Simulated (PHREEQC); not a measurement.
PHREEQC input (ion-association model, wateq4f.dat):

```
SOLUTION 1
  temp 5.2
  units mol/kgw
  pH 7 charge
  Cl 0.22
  Zn 0.11
  S(6) 0.00168
  Na 0.002
  Fe(2) 0.00068
END
```

Output:

```
Initial solution 1.

-----------------------------Solution composition------------------------------

	Elements           Molality       Moles

	Cl                2.200e-01   2.200e-01
	Fe(2)             6.800e-04   6.800e-04
	Na                2.000e-03   2.000e-03
	S(6)              1.680e-03   1.680e-03
	Zn                1.100e-01   1.100e-01

----------------------------Description of solution----------------------------

                                       pH  =   4.979      Charge balance
                                       pe  =   4.000
                        Activity of water  =   0.994
                 Ionic strength (mol/kgw)  =   3.161e-01
                       Mass of water (kg)  =   1.000e+00
                 Total alkalinity (eq/kg)  =  -3.084e-15
                       Temperature (°C)  =   5.20
                  Electrical balance (eq)  =   1.482e-13
 Percent error, 100*(Cat-|An|)/(Cat+|An|)  =   0.00
                               Iterations  =   7
                                  Total H  = 1.110125e+02
                                  Total O  = 5.551295e+01

----------------------------Distribution of species----------------------------

                                               Log       Log       Log    mole V
   Species          Molality    Activity  Molality  Activity     Gamma  cm³/mol

   H+              1.336e-05   1.049e-05    -4.874    -4.979    -0.105      0.00
   OH-             2.644e-10   1.790e-10    -9.578    -9.747    -0.169     (0)
   H2O             5.551e+01   9.945e-01     1.744    -0.002     0.000     18.02
Cl            2.200e-01
   Cl-             2.116e-01   1.448e-01    -0.674    -0.839    -0.165     (0)
   ZnCl+           6.640e-03   4.588e-03    -2.178    -2.338    -0.161     (0)
   ZnCl2           5.941e-04   6.389e-04    -3.226    -3.195     0.032     (0)
   ZnCl3-          1.323e-04   9.142e-05    -3.878    -4.039    -0.161     (0)
   FeCl+           5.150e-05   3.686e-05    -4.288    -4.433    -0.145     (0)
   ZnCl4-2         2.136e-05   5.609e-06    -4.670    -5.251    -0.581     (0)
   ZnOHCl          1.268e-05   1.364e-05    -4.897    -4.865     0.032     (0)
Fe(2)         6.800e-04
   Fe+2            6.249e-04   1.844e-04    -3.204    -3.734    -0.530     (0)
   FeCl+           5.150e-05   3.686e-05    -4.288    -4.433    -0.145     (0)
   FeSO4           3.632e-06   3.906e-06    -5.440    -5.408     0.032     (0)
   FeOH+           1.583e-09   1.133e-09    -8.800    -8.946    -0.145     (0)
   FeHSO4+         3.620e-10   2.677e-10    -9.441    -9.572    -0.131     (0)
   Fe(OH)2         1.344e-16   1.446e-16   -15.871   -15.840     0.032     (0)
   Fe(OH)3-        5.777e-22   4.136e-22   -21.238   -21.383    -0.145     (0)
H(0)          1.789e-21
   H2              8.944e-22   9.620e-22   -21.048   -21.017     0.032     (0)
Na            2.000e-03
   Na+             1.998e-03   1.458e-03    -2.699    -2.836    -0.137     (0)
   NaSO4-          1.548e-06   1.122e-06    -5.810    -5.950    -0.140     (0)
O(0)          0.000e+00
   O2              0.000e+00   0.000e+00   -57.227   -57.196     0.032     (0)
S(6)          1.680e-03
   ZnSO4           9.746e-04   1.048e-03    -3.011    -2.980     0.032     (0)
   SO4-2           6.882e-04   1.756e-04    -3.162    -3.756    -0.593     (0)
   Zn(SO4)2-2      5.888e-06   1.761e-06    -5.230    -5.754    -0.524     (0)
   FeSO4           3.632e-06   3.906e-06    -5.440    -5.408     0.032     (0)
   NaSO4-          1.548e-06   1.122e-06    -5.810    -5.950    -0.140     (0)
   HSO4-           1.715e-07   1.208e-07    -6.766    -6.918    -0.152     (0)
   FeHSO4+         3.620e-10   2.677e-10    -9.441    -9.572    -0.131     (0)
Zn            1.100e-01
   Zn+2            1.016e-01   2.999e-02    -0.993    -1.523    -0.530     (0)
   ZnCl+           6.640e-03   4.588e-03    -2.178    -2.338    -0.161     (0)
   ZnSO4           9.746e-04   1.048e-03    -3.011    -2.980     0.032     (0)
   ZnCl2           5.941e-04   6.389e-04    -3.226    -3.195     0.032     (0)
   ZnCl3-          1.323e-04   9.142e-05    -3.878    -4.039    -0.161     (0)
   ZnCl4-2         2.136e-05   5.609e-06    -4.670    -5.251    -0.581     (0)
   ZnOHCl          1.268e-05   1.364e-05    -4.897    -4.865     0.032     (0)
   Zn(SO4)2-2      5.888e-06   1.761e-06    -5.230    -5.754    -0.524     (0)
   ZnOH+           8.437e-07   6.239e-07    -6.074    -6.205    -0.131     (0)
   Zn(OH)2         3.156e-09   3.394e-09    -8.501    -8.469     0.032     (0)
   Zn(OH)3-        1.376e-15   1.018e-15   -14.861   -14.992    -0.131     (0)
   Zn(OH)4-2       5.112e-23   1.529e-23   -22.291   -22.816    -0.524     (0)

------------------------------Saturation indices-------------------------------

  Phase               SI** log IAP   log K(278 K,   1 atm)

  Bianchite        -3.54     -5.29   -1.76  ZnSO4:6H2O
  Goslarite        -3.16     -5.30   -2.13  ZnSO4:7H2O
  H2(g)           -17.96    -21.02   -3.06  H2
  H2O(g)           -2.06     -0.00    2.06  H2O
  Halite           -5.21     -3.68    1.53  NaCl
  Melanterite      -5.02     -7.51   -2.48  FeSO4:7H2O
  Mirabilite       -7.35     -9.45   -2.10  Na2SO4:10H2O
  O2(g)           -54.48    -57.20   -2.72  O2
  Thenardite       -9.28     -9.43   -0.15  Na2SO4
  Zincite(c)       -3.85      8.43   12.28  ZnO
  Zincosite        -9.29     -5.28    4.01  ZnSO4
  Zn(OH)2-a        -4.02      8.43   12.45  Zn(OH)2
  Zn(OH)2-b        -3.32      8.43   11.75  Zn(OH)2
  Zn(OH)2-c        -3.77      8.43   12.20  Zn(OH)2
  Zn(OH)2-e        -3.07      8.43   11.50  Zn(OH)2
  Zn(OH)2-g        -3.28      8.43   11.71  Zn(OH)2
  Zn2(OH)2SO4      -4.35      3.15    7.50  Zn2(OH)2SO4
  Zn2(OH)3Cl       -4.15     11.05   15.20  Zn2(OH)3Cl
  Zn3O(SO4)2      -24.38     -2.12   22.25  ZnO:2ZnSO4
  Zn4(OH)6SO4      -8.39     20.01   28.40  Zn4(OH)6SO4
  Zn5(OH)8Cl2      -7.98     30.52   38.50  Zn5(OH)8Cl2
  ZnCl2           -11.14     -3.20    7.94  ZnCl2
  ZnMetal         -37.20     -9.52   27.67  Zn
  ZnO(a)           -2.88      8.43   11.31  ZnO
  ZnSO4:H2O        -5.27     -5.28   -0.02  ZnSO4:H2O

**For a gas, SI = log10(fugacity). Fugacity = pressure * phi / 1 atm.
  For ideal gases, phi = 1.
```

Precipitation was switched off in this run. Complexes and solids missing from the database can't appear. Constants without temperature data keep their 25 °C values here. Rows of some solids may be left out of the saturation table. The pe isn't typed and stays at its default of 4, so the indices of metals, sulfur and redox gases mean little. Solids whose constants lack an enthalpy keep their 25 °C log K in the table.
